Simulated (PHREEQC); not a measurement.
0.055 g of hydrous ferric oxide (600 m²/g; 0.2 weak and 0.005 strong sites per Fe, Dzombak-Morel constants, diffuse double layer) in 1 kg of water with 0.005 mol/kgw of an inert sodium salt and 0.23 mmol/kgw Na2HAsO4, at 25 °C; the pH is set by adding NaOH or the inert anion's acid. Oxygen is held at 0.21 atm. CO2 from the air is kept out. No solid was allowed to form.

Base run: PHREEQC, ion-association model, wateq4f.dat. Each further column changes one thing. The table gives surface potential ψ (mV).

| pH | base | background salt from 0.005 to 0.0005 mol/kgw | oxide from 0.055 to 0.28 g/kgw | 0.00018 mol/kgw PbCl2 added |
|---|---|---|---|---|
| 3 | 48 | 59 | 178 | 48 |
| 3.5 | 40 | 46 | 167 | 39 |
| 4 | 27 | 29 | 152 | 27 |
| 4.5 | 11 | 12 | 133 | 12 |
| 5 | -5 | -5 | (withheld) | -3 |
| 5.5 | -20 | -22 | 84 | -12 |
| 6 | -36 | -37 | 57 | -8 |
| 6.5 | -50 | -52 | (withheld) | 2 |
| 7 | -61 | -63 | 0 | 9 |
| 7.5 | -68 | -71 | -28 | 7 |
| 8 | -74 | -76 | -53 | 2 |
| 8.5 | -82 | -84 | -73 | -5 |
| 9 | -93 | (withheld) | -90 | (withheld) |

**Question.** Complete the blanks.

**Answer.** 
- 5, oxide from 0.055 to 0.28 g/kgw: 110
- 6.5, oxide from 0.055 to 0.28 g/kgw: 28
- 9, background salt from 0.005 to 0.0005 mol/kgw: -95
- 9, 0.00018 mol/kgw PbCl2 added: -15

The oxide is taken as insoluble; below pH 4 it would dissolve. In at least one series the solution becomes supersaturated in solids that the run did not let form, among them Pb3(AsO4)2. The database has no arsenate complexes of Pb.
